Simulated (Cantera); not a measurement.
A freely propagating, adiabatic, planar premixed flame of C2H6 : O2 : N2 = 1 : 3.18 : 15.9 (molar parts), equivalence ratio 1.1, unburnt at 698 K and 9.87 atm; mixture-averaged transport, grid criteria slope 0.08 and curve 0.16, no radiation.

Computed with Cantera and GRI-Mech 3.0 (53 species, 325 reactions). Burning velocities carry a grid error of a few per cent, more on coarse grids.

Q: What does this change do: O2 3.18 to 2.4 parts?

A: 
```json
[
 {"quantity": "laminar burning velocity", "before": "67.8 cm/s", "after": "20.5 cm/s"},
 {"quantity": "thermal thickness", "before": "0.0571 mm", "after": "0.155 mm"},
 {"quantity": "peak x(CH3)", "before": "0.00122", "after": "0.000380"},
 {"quantity": "peak x(HCN)", "before": "8.82e-6", "after": "2.95e-6"},
 {"quantity": "peak x(H2)", "before": "0.0162", "after": "0.0416"}
]
```
